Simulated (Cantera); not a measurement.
Charge: 1 mol SiCl4, a varied amount of C3H8, 81 mol H2, equilibrated at 2.10 mbar.

Cantera equilibrium calculation (NASA polynomials, part measured and part estimated; ideal gas, pure solids and liquids). Candidate condensed phases: C, C6H6, C7H8, C8H18, Si, SiC; 109 gas species. Mutual solubility and eutectic melting of coexisting phases are not modelled. The tables' values for SiCl3 are old estimates. The numbers say what is thermodynamically allowed, not how fast it happens.

Task: What condenses at these points (T in °C, n(C3H8) in mol): (1577, 0.012); (1677, 0.13); (1977, 0.021); (1677, 0.18); (1077, 0.016); (1877, 0.18); (2177, 0.029)?

Result: 
| T (°C) | n(C3H8) in mol | condensed phases | Si condensed (%) |
|---|---|---|---|
| 1577 | 0.012 | Si + SiC | 31.3 |
| 1677 | 0.13 | SiC | 38.0 |
| 1977 | 0.021 | gas only | 0.0 |
| 1677 | 0.18 | SiC | 53.1 |
| 1077 | 0.016 | Si + SiC | 62.3 |
| 1877 | 0.18 | C | 0.0 |
| 2177 | 0.029 | gas only | 0.0 |
